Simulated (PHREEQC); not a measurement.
PHREEQC input (Pitzer model, pitzer.dat):

```
SOLUTION 1
  temp 20
  units mol/kgw
  pH 7 charge
  Cl 0.68
  K 0.68
  B 0.62
  Si 0.00012
END
```

Output:

```
Initial solution 1.

-----------------------------Solution composition------------------------------

	Elements           Molality       Moles

	B                 6.200e-01   6.200e-01
	Cl                6.800e-01   6.800e-01
	K                 6.800e-01   6.800e-01
	Si                1.200e-04   1.200e-04

----------------------------Description of solution----------------------------

                                       pH  =   3.907      Charge balance
                                       pe  =   4.000
    Specific Conductance (µS/cm,  20°C)  = 61612
                        Density (g/cm³)  =   1.04217
                               Volume (L)  =   1.04498
                        Activity of water  =   0.968
                 Ionic strength (mol/kgw)  =   6.801e-01
                       Mass of water (kg)  =   1.000e+00
                 Total alkalinity (eq/kg)  =   3.319e-12
                       Temperature (°C)  =  20.00
                  Electrical balance (eq)  =  -8.714e-11
 Percent error, 100*(Cat-|An|)/(Cat+|An|)  =  -0.00
                               Iterations  =  15
                         Gamma iterations  =   4
                      Osmotic coefficient  =   0.90827
                         Density of water  =   0.99820
                                  Total H  = 1.128724e+02
                                  Total O  = 5.736643e+01

----------------------------Distribution of species----------------------------

                                                    MacInnes  MacInnes
                                MacInnes       Log       Log       Log    mole V
   Species          Molality    Activity  Molality  Activity     Gamma  cm³/mol

   H+              1.412e-04   1.238e-04    -3.850    -3.907    -0.057      0.00
   OH-             8.638e-11   5.354e-11   -10.064   -10.271    -0.208     -2.87
   H2O             5.551e+01   9.681e-01     1.744    -0.014     0.000     18.05
B             6.200e-01
   B(OH)3          6.196e-01   5.796e-01    -0.208    -0.237    -0.029     38.83
   B3O3(OH)4-      1.359e-04   4.976e-05    -3.867    -4.303    -0.436     (0)
   B(OH)4-         5.345e-06   2.615e-06    -5.272    -5.583    -0.311     (0)
   B4O5(OH)4-2     1.093e-08   5.963e-10    -7.961    -9.225    -1.263     (0)
Cl            6.800e-01
   Cl-             6.800e-01   4.265e-01    -0.167    -0.370    -0.203     18.61
K             6.800e-01
   K+              6.800e-01   4.014e-01    -0.167    -0.396    -0.229      9.50
Si            1.200e-04
   H4SiO4          1.200e-04   1.241e-04    -3.921    -3.906     0.015     52.53
   H3SiO4-         2.596e-10   1.235e-10    -9.586    -9.908    -0.323     28.55
   H2SiO4-2        9.545e-19   4.853e-20   -18.020   -19.314    -1.294     (0)

------------------------------Saturation indices-------------------------------

  Phase               SI** log IAP   log K(293 K,   1 atm)

  Boric_acid,s     -0.21     -0.24   -0.03  B(OH)3
  Chalcedony       -0.27     -3.88   -3.61  SiO2
  H2O(g)           -1.65     -0.01    1.63  H2O
  K2B4O7:4H2O      -7.82      6.09   13.91  K2B4O7:4H2O
  KB5O8:4H2O       -2.30      2.37    4.67  KB5O8:4H2O
  Quartz            0.18     -3.88   -4.05  SiO2
  SiO2(a)          -1.17     -3.88   -2.71  SiO2
  Sylvite          -1.61     -0.77    0.84  KCl

**For a gas, SI = log10(fugacity). Fugacity = pressure * phi / 1 atm.
  For ideal gases, phi = 1.
```

This is a speciation only: nothing precipitates in the calculation. Rows of some solids may be left out of the saturation table. The pe isn't typed and stays at its default of 4, so the indices of metals, sulfur and redox gases mean little.
